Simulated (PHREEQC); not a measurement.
Part of a PHREEQC output (ion-association model, wateq4f.dat) (species under 1e-09 mol/kgw left out):

```
Initial solution 1.

-----------------------------Solution composition------------------------------

	Elements           Molality       Moles

	Ca                1.700e-03   1.700e-03
	Cl                3.400e-03   3.400e-03
	Na                1.960e-01   1.960e-01
	Ni                1.000e-02   1.000e-02
	P                 1.400e-02   1.400e-02
	S(6)              1.010e-01   1.010e-01

----------------------------Description of solution----------------------------

                                       pH  =   4.652      Charge balance
                                       pe  =   4.000
                        Activity of water  =   0.995
                 Ionic strength (mol/kgw)  =   2.728e-01
                       Mass of water (kg)  =   1.000e+00
                 Total alkalinity (eq/kg)  =  -2.031e-14
                       Temperature (°C)  =  20.00
                  Electrical balance (eq)  =   1.096e-13
 Percent error, 100*(Cat-|An|)/(Cat+|An|)  =   0.00
                               Iterations  =   9
                                  Total H  = 1.110404e+02
                                  Total O  = 5.596622e+01

----------------------------Distribution of species----------------------------

                                               Log       Log       Log    mole V
   Species          Molality    Activity  Molality  Activity     Gamma  cm³/mol

   H+              2.831e-05   2.228e-05    -4.548    -4.652    -0.104      0.00
   H2O             5.551e+01   9.949e-01     1.744    -0.002     0.000     18.05
Ca            1.700e-03
   CaSO4           8.446e-04   8.993e-04    -3.073    -3.046     0.027     (0)
   Ca+2            7.779e-04   2.326e-04    -3.109    -3.633    -0.524     (0)
   CaH2PO4+        7.437e-05   5.422e-05    -4.129    -4.266    -0.137     (0)
   CaHPO4          2.963e-06   3.155e-06    -5.528    -5.501     0.027     (0)
   CaHSO4+         1.500e-07   1.106e-07    -6.824    -6.956    -0.132     (0)
Cl            3.400e-03
   Cl-             3.388e-03   2.338e-03    -2.470    -2.631    -0.161     (0)
   NiCl+           1.144e-05   8.437e-06    -4.942    -5.074    -0.132     (0)
   NiCl2           6.727e-08   7.163e-08    -7.172    -7.145     0.027     (0)
Na            1.960e-01
   Na+             1.784e-01   1.303e-01    -0.749    -0.885    -0.136     (0)
   NaSO4-          1.763e-02   1.285e-02    -1.754    -1.891    -0.137     (0)
   NaHPO4-         9.483e-06   6.913e-06    -5.023    -5.160    -0.137     (0)
Ni            1.000e-02
   NiSO4           5.117e-03   5.448e-03    -2.291    -2.264     0.027     (0)
   Ni+2            4.851e-03   1.436e-03    -2.314    -2.843    -0.529     (0)
   Ni(SO4)2-2      2.098e-05   6.212e-06    -4.678    -5.207    -0.529     (0)
   NiCl+           1.144e-05   8.437e-06    -4.942    -5.074    -0.132     (0)
   NiCl2           6.727e-08   7.163e-08    -7.172    -7.145     0.027     (0)
   NiOH+           8.393e-09   6.191e-09    -8.076    -8.208    -0.132     (0)
P             1.400e-02
   H2PO4-          1.378e-02   1.005e-02    -1.861    -1.998    -0.137     (0)
   HPO4-2          1.009e-04   2.721e-05    -3.996    -4.565    -0.569     (0)
   CaH2PO4+        7.437e-05   5.422e-05    -4.129    -4.266    -0.137     (0)
   H3PO4           2.914e-05   3.103e-05    -4.536    -4.508     0.027     (0)
   NaHPO4-         9.483e-06   6.913e-06    -5.023    -5.160    -0.137     (0)
   CaHPO4          2.963e-06   3.155e-06    -5.528    -5.501     0.027     (0)
S(6)          1.010e-01
   SO4-2           7.731e-02   2.032e-02    -1.112    -1.692    -0.580     (0)
   NaSO4-          1.763e-02   1.285e-02    -1.754    -1.891    -0.137     (0)
   NiSO4           5.117e-03   5.448e-03    -2.291    -2.264     0.027     (0)
   CaSO4           8.446e-04   8.993e-04    -3.073    -3.046     0.027     (0)
   HSO4-           5.579e-05   3.957e-05    -4.253    -4.403    -0.149     (0)
   Ni(SO4)2-2      2.098e-05   6.212e-06    -4.678    -5.207    -0.529     (0)
   CaHSO4+         1.500e-07   1.106e-07    -6.824    -6.956    -0.132     (0)

------------------------------Saturation indices-------------------------------

  Phase               SI** log IAP   log K(293 K,   1 atm)

  Bunsenite        -6.29      6.46   12.75  NiO
  Gypsum           -0.75     -5.33   -4.58  CaSO4:2H2O
  H2(g)           -17.30    -20.43   -3.13  H2
  H2O(g)           -1.64     -0.00    1.64  H2O
  Halite           -5.09     -3.52    1.57  NaCl
  Hydroxyapatite  -10.29    -13.26   -2.97  Ca5(PO4)3OH
  Mirabilite       -2.13     -3.48   -1.35  Na2SO4:10H2O
  Morenosite       -2.15     -4.55   -2.40  NiSO4:7H2O
  Ni(OH)2          -3.96      6.46   10.42  Ni(OH)2
  Ni3(PO4)2        -1.84    -33.14  -31.30  Ni3(PO4)2
  Ni4(OH)6SO4     -17.16     14.84   32.00  Ni4(OH)6SO4
  O2(g)           -50.31    -53.16   -2.85  O2
  Portlandite     -17.52      5.67   23.19  Ca(OH)2
  Retgersite       -2.49     -4.55   -2.05  NiSO4:6H2O
  Thenardite       -3.29     -3.46   -0.17  Na2SO4

**For a gas, SI = log10(fugacity). Fugacity = pressure * phi / 1 atm.
  For ideal gases, phi = 1.
```

**Question.** What share of the S does its main species hold, and what mean charge does dissolved S carry?

**Answer.** SO4-2 holds 77 % of the S; over all its species the charge per S is -1.71.

This is a speciation only: nothing precipitates in the calculation. H3PO4, which wateq4f.dat lacks, is added to it with the constant of phreeqc.dat. The database has no phosphate complexes of Ni. Rows of some solids may be left out of the saturation table. The pe isn't typed and stays at its default of 4, so the indices of metals, sulfur and redox gases mean little.
